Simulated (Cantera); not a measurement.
Feed: 1 mol HMDSO, 0.61 mol O2, 3.5 mol N2.

Method: chemical equilibrium by Gibbs-energy minimisation in Cantera with the NASA 1993 tables (ideal gas, pure condensed phases). Candidate condensed phases: C, C6H6, C7H8, C8H18, H2O, Si, SiC, SiO2, Si2N2O, Si3N4; 151 gas species. The feed counts by its element totals alone. Mutual solubility and eutectic melting of coexisting phases are not modelled. Kinetics and transport are ignored.

Stable condensed phases, one row left out:

```
T in K \ P in Pa
              5     13     36     98    260    710   1900   5100  14000  37000 100000
   2048       A      B      B      B      B      B      B      B      B      B      B
   1998       B      B      B      B      B      B      B      B      B      B      B
   1973       B      B      B      B      B      B      B      B      B      B      B
   1948       B      B      B      B      B      B      B      B      B      B      B
   1923       B      B      B      B      B      B      B      B      B      B      B
   1898       B      B      B      B      B      B      B      B      B      B      B
   1873       B      B      B      B      B      B      B      B      B      B      B
   1848       B      B      B      B      B      B      B      B      B      B      B
   1823       B      B      B      B      B      B      B      B      B      B      B
   1798       B      B      B      B      B      B      B      B      B      B      C
```

A: C; B: C + SiC; C: C + SiC + Si2N2O.

Question: Give the row for 2023 K.

Answer: 5: C + SiC; 13: C + SiC; 36: C + SiC; 98: C + SiC; 260: C + SiC; 710: C + SiC; 1900: C + SiC; 5100: C + SiC; 14000: C + SiC; 37000: C + SiC; 100000: C + SiC.
